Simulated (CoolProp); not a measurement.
The fluid at 300.2 K and 0.908 MPa expands adiabatically to 0.125 MPa with isentropic efficiency 0.85. The same conditions are run with several fluids, on thermodynamics alone (safety and materials aside).

Model: reference Helmholtz-energy equation of state of each fluid (CH2F2 (R32): Tillner-Roth 1997; CHF3 (R23): Penoncello 2003; dry air: Lemmon 2000; ethylene: Smukala 2000; oxygen: Schmidt 1985), in CoolProp. Blends and air are pseudo-pure fits.

```
fluid        work (kJ/kg)  final temperature (K)                       final phase  final density (kg/m³)
-----------  ------------  ---------------------  --------------------------------  ---------------------
CH2F2 (R32)          61.2                  225.7  two-phase, vapour fraction 0.956                   3.81
CHF3 (R23)           47.9                  220.4                               gas                   4.92
dry air               110                  189.0                               gas                   2.31
ethylene              117                  208.6                               gas                   2.07
oxygen               99.7                  189.3                               gas                   2.55
```

Above 300 K oxygen's equation is extrapolated.
